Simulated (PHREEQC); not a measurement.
Part of a PHREEQC output (ion-association model, wateq4f.dat) (species under 1e-09 mol/kgw left out):

```
Initial solution 1.

-----------------------------Solution composition------------------------------

	Elements           Molality       Moles

	F                 5.381e-01   5.381e-01
	N(-3)             1.260e-01   1.260e-01
	Na                8.900e-05   8.900e-05
	Si                6.300e-02   6.300e-02

----------------------------Description of solution----------------------------

                                       pH  =   1.995      Charge balance
                                       pe  =   4.000
                        Activity of water  =   0.994
                 Ionic strength (mol/kgw)  =   2.018e-01
                       Mass of water (kg)  =   1.000e+00
                 Total alkalinity (eq/kg)  =  -4.120e-01
                       Temperature (°C)  =  25.00
                  Electrical balance (eq)  =  -6.239e-14
 Percent error, 100*(Cat-|An|)/(Cat+|An|)  =  -0.00
                               Iterations  =  11
                                  Total H  = 1.116764e+02
                                  Total O  = 5.550622e+01

----------------------------Distribution of species----------------------------

                                               Log       Log       Log    mole V
   Species          Molality    Activity  Molality  Activity     Gamma  cm³/mol

   H+              1.270e-02   1.012e-02    -1.896    -1.995    -0.098      0.00
   H2O             5.551e+01   9.943e-01     1.744    -0.002     0.000     18.07
F             5.381e-01
   HF              9.476e-02   9.926e-02    -1.023    -1.003     0.020     (0)
   SiF6-2          6.300e-02   1.871e-02    -1.201    -1.728    -0.527     (0)
   H2F2            2.451e-02   2.568e-02    -1.611    -1.590     0.020     (0)
   F-              9.259e-03   6.539e-03    -2.033    -2.185    -0.151     (0)
   HF2-            3.526e-03   2.490e-03    -2.453    -2.604    -0.151     (0)
   NaF             2.369e-07   2.482e-07    -6.625    -6.605     0.020     (0)
N(-3)         1.260e-01
   NH4+            1.260e-01   9.401e-02    -0.900    -1.027    -0.127     (0)
   NH3             5.292e-09   5.292e-09    -8.276    -8.276     0.000     (0)
Na            8.900e-05
   Na+             8.876e-05   6.596e-05    -4.052    -4.181    -0.129     (0)
   NaF             2.369e-07   2.482e-07    -6.625    -6.605     0.020     (0)
Si            6.300e-02
   SiF6-2          6.300e-02   1.871e-02    -1.201    -1.728    -0.527     (0)

------------------------------Saturation indices-------------------------------

  Phase               SI** log IAP   log K(298 K,   1 atm)

  Chalcedony       -7.28    -10.83   -3.55  SiO2
  Cristobalite     -7.24    -10.83   -3.59  SiO2
  H2(g)           -11.99    -15.14   -3.15  H2
  H2O(g)           -1.51     -0.00    1.51  H2O
  NH3(g)          -10.05     -8.28    1.77  NH3
  O2(g)           -59.21    -62.11   -2.89  O2
  Quartz           -6.85    -10.83   -3.98  SiO2
  Silicagel        -7.81    -10.83   -3.02  SiO2
  SiO2(a)          -8.12    -10.83   -2.71  SiO2

**For a gas, SI = log10(fugacity). Fugacity = pressure * phi / 1 atm.
  For ideal gases, phi = 1.
```

Problem. What share of the F does its main species hold, and what mean charge does dissolved F carry?

Solution. SiF6-2 holds 70 % of the F; over all its species the charge per F is -0.26.

No solid was allowed to form. wateq4f.dat counts part of the HF as a dimer, H2F2, which phreeqc.dat doesn't know; its constant is uncertain. SiF6-2 is the database's only silicon fluoride. Rows of some solids may be left out of the saturation table. The pe isn't typed and stays at its default of 4, so the indices of metals, sulfur and redox gases mean little.
